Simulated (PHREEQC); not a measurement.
PHREEQC input (ion-association model, wateq4f.dat):

```
SOLUTION_SPECIES
  PO4-3 + 3H+ = H3PO4  # constants of phreeqc.dat
    -log_k 21.721
    -delta_h -10.1 kJ
SOLUTION 1
  temp 25
  units mol/kgw
  pH 7 charge
  C(4) 0.18
  K 0.36407
  S(6) 0.0017
  P 0.00067
END
```

Output (species under 1e-08 mol/kgw left out):

```
Initial solution 1.

-----------------------------Solution composition------------------------------

	Elements           Molality       Moles

	C(4)              1.800e-01   1.800e-01
	K                 3.641e-01   3.641e-01
	P                 6.700e-04   6.700e-04
	S(6)              1.700e-03   1.700e-03

----------------------------Description of solution----------------------------

                                       pH  =  11.395      Charge balance
                                       pe  =   4.000
                        Activity of water  =   0.991
                 Ionic strength (mol/kgw)  =   5.409e-01
                       Mass of water (kg)  =   1.000e+00
                 Total alkalinity (eq/kg)  =   3.600e-01
                       Total CO2 (mol/kg)  =   1.800e-01
                       Temperature (°C)  =  25.00
                  Electrical balance (eq)  =   3.756e-14
 Percent error, 100*(Cat-|An|)/(Cat+|An|)  =   0.00
                               Iterations  =  10
                                  Total H  = 1.110216e+02
                                  Total O  = 5.605963e+01

----------------------------Distribution of species----------------------------

                                               Log       Log       Log    mole V
   Species          Molality    Activity  Molality  Activity     Gamma  cm³/mol

   OH-             3.936e-03   2.465e-03    -2.405    -2.608    -0.203     (0)
   H2O             5.551e+01   9.907e-01     1.744    -0.004     0.000     18.07
C(4)          1.800e-01
   CO3-2           1.751e-01   3.911e-02    -0.757    -1.408    -0.651     (0)
   HCO3-           4.881e-03   3.355e-03    -2.312    -2.474    -0.163     (0)
   CO2             2.705e-08   3.064e-08    -7.568    -7.514     0.054     (0)
K             3.641e-01
   K+              3.635e-01   2.319e-01    -0.440    -0.635    -0.195     (0)
   KSO4-           5.449e-04   3.746e-04    -3.264    -3.426    -0.163     (0)
   KHPO4-          4.777e-05   3.284e-05    -4.321    -4.484    -0.163     (0)
P             6.700e-04
   HPO4-2          3.472e-04   7.261e-05    -3.459    -4.139    -0.680     (0)
   PO4-3           2.750e-04   8.136e-06    -3.561    -5.090    -1.529     (0)
   KHPO4-          4.777e-05   3.284e-05    -4.321    -4.484    -0.163     (0)
S(6)          1.700e-03
   SO4-2           1.155e-03   2.298e-04    -2.937    -3.639    -0.701     (0)
   KSO4-           5.449e-04   3.746e-04    -3.264    -3.426    -0.163     (0)

------------------------------Saturation indices-------------------------------

  Phase               SI** log IAP   log K(298 K,   1 atm)

  CO2(g)           -6.05     -7.51   -1.47  CO2
  H2(g)           -30.79    -33.94   -3.15  H2
  H2O(g)           -1.51     -0.00    1.51  H2O
  O2(g)           -21.61    -24.51   -2.89  O2

**For a gas, SI = log10(fugacity). Fugacity = pressure * phi / 1 atm.
  For ideal gases, phi = 1.
```

This is a speciation only: nothing precipitates in the calculation. Species that the database lacks are ignored. H3PO4, which wateq4f.dat lacks, is added to it with the constant of phreeqc.dat. Rows of some solids may be left out of the saturation table. The pe isn't typed and stays at its default of 4, so the indices of metals, sulfur and redox gases mean little.
